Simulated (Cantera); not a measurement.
A Cantera script and its output.

```python
import numpy as np
import cantera as ct

gas = ct.Solution("gri30.yaml")
gas.TPX = 1050, 101325, {'C2H4': 0.0024, 'O2': 0.0043, 'N2': 1}
reactor = ct.IdealGasConstPressureReactor(gas, energy="off", clone=False)
net = ct.ReactorNet([reactor])
net.rtol, net.atol = 1e-08, 1e-18
show = ['C2H4', 'O2', 'H2', 'HO2', 'CH2O']
times = np.geomspace(6e-05, 2, 15)

steps = ct.SolutionArray(gas, extra=["t"])
rows = []
print(f"{'t/s':>10s}{'T/K':>9s}{'P/Pa':>11s}" + "".join(f"{s:>11s}" for s in show))
for t in times:
    while net.time < t:
        t_next = net.step()
        steps.append(gas.state, t=t_next)
    rows.append([np.interp(t, steps.t, y) for y in (steps.T, steps.P, *steps(*show).X.T)])
    print(f"{t:10.3e}{rows[-1][0]:9.1f}{rows[-1][1]:11.4g}" + "".join(f"{x:11.3e}" for x in rows[-1][2:]))
rate = np.gradient(steps.T, steps.t)
print("integrator steps:", len(steps.t))
if steps.T.max() > steps.T[0] + 200:
    print(f"time of steepest temperature rise: {steps.t[rate.argmax()]:.4e} s")
gas.TPX = 1050, 101325, {'C2H4': 0.0024, 'O2': 0.0043, 'N2': 1}
gas.equilibrate("TP")
print(f"equilibrium (TP): T = {gas.T:.1f} K  " + "  ".join(f"{s} {gas[s].X[0]:.3e}" for s in show))
```

Output:

```
       t/s      T/K       P/Pa       C2H4         O2         H2        HO2       CH2O
 6.000e-05   1050.0  1.013e+05  2.384e-03  4.271e-03  1.285e-11  4.903e-16  3.612e-16
 1.262e-04   1050.0  1.013e+05  2.384e-03  4.271e-03  2.703e-11  1.805e-15  1.004e-15
 2.656e-04   1050.0  1.013e+05  2.384e-03  4.271e-03  5.687e-11  7.062e-15  3.054e-15
 5.589e-04   1050.0  1.013e+05  2.384e-03  4.271e-03  1.197e-10  2.771e-14  1.005e-14
 1.176e-03   1050.0  1.013e+05  2.384e-03  4.271e-03  2.518e-10  1.055e-13  3.470e-14
 2.474e-03   1050.0  1.013e+05  2.384e-03  4.271e-03  5.299e-10  3.919e-13  1.242e-13
 5.206e-03   1050.0  1.013e+05  2.384e-03  4.271e-03  1.115e-09  1.652e-12  5.256e-13
 1.095e-02   1050.0  1.013e+05  2.384e-03  4.271e-03  2.350e-09  1.253e-11  4.069e-12
 2.305e-02   1050.0  1.013e+05  2.384e-03  4.271e-03  5.128e-09  5.077e-10  1.666e-10
 4.850e-02   1050.0  1.013e+05  1.817e-03  3.638e-03  2.206e-04  7.265e-06  8.288e-05
 1.020e-01   1050.0  1.013e+05  7.373e-04  1.907e-03  9.389e-04  1.617e-06  3.032e-05
 2.147e-01   1050.0  1.013e+05  3.862e-04  1.221e-03  1.184e-03  7.159e-07  1.281e-05
 4.518e-01   1050.0  1.013e+05  1.822e-04  7.537e-04  1.306e-03  3.388e-07  5.341e-06
 9.505e-01   1050.0  1.013e+05  7.868e-05  4.383e-04  1.352e-03  1.639e-07  2.185e-06
 2.000e+00   1050.0  1.013e+05  3.597e-05  2.377e-04  1.358e-03  7.806e-08  9.009e-07
integrator steps: 1290
equilibrium (TP): T = 1050.0 K  C2H4 4.519e-18  O2 4.761e-20  H2 2.965e-03  HO2 2.781e-24  CH2O 4.432e-12
```

Detailed kinetics in Cantera: GRI-Mech 3.0 (53 species, 325 reactions). GRI-Mech 3.0 was tuned for natural gas; its chemistry of ethylene as a main component is partial and can be far from experiment.
